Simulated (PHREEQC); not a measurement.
PHREEQC input (ion-association model, phreeqc.dat):

```
SOLUTION 1
  temp 25
  units mol/kgw
  pH 7 charge
  Cl 0.105
  Fe(3) 0.015
  Ca 0.03
  S(6) 0.00031
  Fe(2) 0.00031
END
```

Output:

```
Initial solution 1.

-----------------------------Solution composition------------------------------

	Elements           Molality       Moles

	Ca                3.000e-02   3.000e-02
	Cl                1.050e-01   1.050e-01
	Fe(2)             3.100e-04   3.100e-04
	Fe(3)             1.500e-02   1.500e-02
	S(6)              3.100e-04   3.100e-04

----------------------------Description of solution----------------------------

                                       pH  =   2.304      Charge balance
                                       pe  =   4.000
    Specific Conductance (µS/cm,  25°C)  = 10180
                        Density (g/cm³)  =   1.00163
                               Volume (L)  =   1.00428
                        Activity of water  =   0.997
                 Ionic strength (mol/kgw)  =   1.597e-01
                       Mass of water (kg)  =   1.000e+00
                 Total alkalinity (eq/kg)  =  -3.000e-02
                       Temperature (°C)  =  25.00
                  Electrical balance (eq)  =   2.793e-14
 Percent error, 100*(Cat-|An|)/(Cat+|An|)  =   0.00
                               Iterations  =  13
                                  Total H  = 1.110248e+02
                                  Total O  = 5.551364e+01

---------------------------------Redox couples---------------------------------

	Redox couple             pe  Eh (volts)

	Fe(2)/Fe(3)         13.7852      0.8155

----------------------------Distribution of species----------------------------

                                               Log       Log       Log    mole V
   Species          Molality    Activity  Molality  Activity     Gamma  cm³/mol

   H+              6.162e-03   4.969e-03    -2.210    -2.304    -0.093      0.00
   OH-             2.802e-12   2.032e-12   -11.552   -11.692    -0.140     -3.59
   H2O             5.551e+01   9.975e-01     1.744    -0.001     0.000     18.07
Ca            3.000e-02
   Ca+2            2.996e-02   1.025e-02    -1.523    -1.989    -0.466    -17.29
   CaSO4           3.706e-05   3.844e-05    -4.431    -4.415     0.016      7.50
   CaHSO4+         1.660e-06   1.256e-06    -5.780    -5.901    -0.121     (0)
   CaOH+           4.513e-13   3.414e-13   -12.346   -12.467    -0.121     (0)
Cl            1.050e-01
   Cl-             9.970e-02   7.300e-02    -1.001    -1.137    -0.135     18.41
   FeCl+2          4.128e-03   1.329e-03    -2.384    -2.876    -0.492     (0)
   FeCl2+          5.753e-04   4.334e-04    -3.240    -3.363    -0.123     (0)
   FeCl+           1.379e-05   1.043e-05    -4.861    -4.982    -0.121     (0)
   FeCl3           3.050e-06   3.164e-06    -5.516    -5.500     0.016     (0)
Fe(2)         3.100e-04
   Fe+2            2.958e-04   1.035e-04    -3.529    -3.985    -0.456    -21.32
   FeCl+           1.379e-05   1.043e-05    -4.861    -4.982    -0.121     (0)
   FeSO4           3.742e-07   3.882e-07    -6.427    -6.411     0.016     18.97
   FeHSO4+         1.676e-08   1.268e-08    -7.776    -7.897    -0.121     (0)
   FeOH+           8.722e-12   6.570e-12   -11.059   -11.182    -0.123     (0)
   Fe(OH)2         1.082e-20   1.122e-20   -19.966   -19.950     0.016     (0)
   Fe(OH)3-        1.111e-28   8.371e-29   -27.954   -28.077    -0.123     (0)
Fe(3)         1.500e-02
   Fe+3            4.179e-03   6.028e-04    -2.379    -3.220    -0.841     (0)
   FeCl+2          4.128e-03   1.329e-03    -2.384    -2.876    -0.492     (0)
   FeOH+2          2.427e-03   7.812e-04    -2.615    -3.107    -0.492     (0)
   Fe2(OH)2+4      1.428e-03   1.643e-05    -2.845    -4.784    -1.939     (0)
   FeCl2+          5.753e-04   4.334e-04    -3.240    -3.363    -0.123     (0)
   Fe3(OH)4+5      1.909e-04   1.782e-07    -3.719    -6.749    -3.030     (0)
   FeSO4+          1.851e-04   1.394e-04    -3.733    -3.856    -0.123     (0)
   Fe(OH)2+        6.834e-05   5.193e-05    -4.165    -4.285    -0.119     (0)
   FeHSO4+2        5.664e-06   1.855e-06    -5.247    -5.732    -0.485     (0)
   FeCl3           3.050e-06   3.164e-06    -5.516    -5.500     0.016     (0)
   Fe(SO4)2-       8.505e-08   6.434e-08    -7.070    -7.192    -0.121     (0)
   Fe(OH)3         1.294e-09   1.343e-09    -8.888    -8.872     0.016     (0)
   Fe(OH)4-        3.235e-16   2.458e-16   -15.490   -15.609    -0.119     (0)
H(0)          3.370e-16
   H2              1.685e-16   1.748e-16   -15.773   -15.757     0.016     28.61
O(0)          0.000e+00
   O2              0.000e+00   0.000e+00   -60.883   -60.867     0.016     30.40
S(6)          3.100e-04
   FeSO4+          1.851e-04   1.394e-04    -3.733    -3.856    -0.123     (0)
   SO4-2           6.650e-05   2.109e-05    -4.177    -4.676    -0.499     15.90
   CaSO4           3.706e-05   3.844e-05    -4.431    -4.415     0.016      7.50
   HSO4-           1.347e-05   1.019e-05    -4.871    -4.992    -0.121     40.61
   FeHSO4+2        5.664e-06   1.855e-06    -5.247    -5.732    -0.485     (0)
   CaHSO4+         1.660e-06   1.256e-06    -5.780    -5.901    -0.121     (0)
   FeSO4           3.742e-07   3.882e-07    -6.427    -6.411     0.016     18.97
   Fe(SO4)2-       8.505e-08   6.434e-08    -7.070    -7.192    -0.121     (0)
   FeHSO4+         1.676e-08   1.268e-08    -7.776    -7.897    -0.121     (0)

------------------------------Saturation indices-------------------------------

  Phase               SI** log IAP   log K(298 K,   1 atm)

  Fe(OH)3(a)       -1.20      3.69    4.89  Fe(OH)3
  Goethite          4.69      3.69   -1.00  FeOOH
  Gypsum           -2.09     -6.67   -4.58  CaSO4:2H2O
  H2(g)           -12.66    -15.76   -3.10  H2
  H2O(g)           -1.50     -0.00    1.50  H2O
  Hematite         11.39      7.38   -4.01  Fe2O3
  Melanterite      -6.46     -8.67   -2.21  FeSO4:7H2O
  O2(g)           -57.97    -60.87   -2.89  O2

**For a gas, SI = log10(fugacity). Fugacity = pressure * phi / 1 atm.
  For ideal gases, phi = 1.
```

This is a speciation only: nothing precipitates in the calculation. The solution is supersaturated, for example in Hematite (slow to form), Goethite (slow to form), so a real one may precipitate; this is no full list. Complexes and solids missing from the database can't appear. Rows of some solids may be left out of the saturation table. The pe isn't typed and stays at its default of 4, so the indices of metals, sulfur and redox gases mean little. The printed conductance leaves out ions that have no diffusion coefficient in the database.
